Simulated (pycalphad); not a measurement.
All values are pycalphad results on the COST 507 light-alloy database (1999) (1 atm), not direct measurements. No gas phase is included, though pure Mg would boil below 1377 °C. The data set is of 1999 and partly superseded. Diffusion is slow at the low end, where real alloys seldom reach equilibrium.

Molar enthalpy of Mg-0.99Si-7.19Cu (at.%) in equilibrium (SER reference):

```csv
T (°C),H (kJ/mol),phases
1377,48.90,LIQUID
1297,46.18,LIQUID
1217,43.46,LIQUID
1137,40.74,LIQUID
1057,38.01,LIQUID
977,35.30,LIQUID
897,32.58,LIQUID
817,29.87,LIQUID
737,27.16,LIQUID
657,24.46,LIQUID
617,23.12,LIQUID
577,21.17,LIQUID + HCP_A3
497,14.93,HCP_A3 + LIQUID + MG2SI
457,9.02,HCP_A3 + CUMG2 + MG2SI
417,7.85,HCP_A3 + CUMG2 + MG2SI
337,5.57,HCP_A3 + CUMG2 + MG2SI
257,3.35,HCP_A3 + CUMG2 + MG2SI
177,1.20,HCP_A3 + CUMG2 + MG2SI
97,-0.89,HCP_A3 + CUMG2 + MG2SI
```

Cooling from 617 °C to 457 °C, across the freezing range, releases 14.1 kJ/mol, or 519 J/g. The slope is 33 J/(mol K) in the liquid and 29 J/(mol K) just below the solidus, where it includes any heat of precipitation. Liquidus 583 °C, solidus 478 °C. Changes were sought between steps of 40 K, so a narrower field can be missed.

Database names, with the compositions (at.%) that they take in these runs: MG2SI: Mg 67 Si 33; CUMG2: Mg 67 Cu 33. HCP_A3 is hcp.
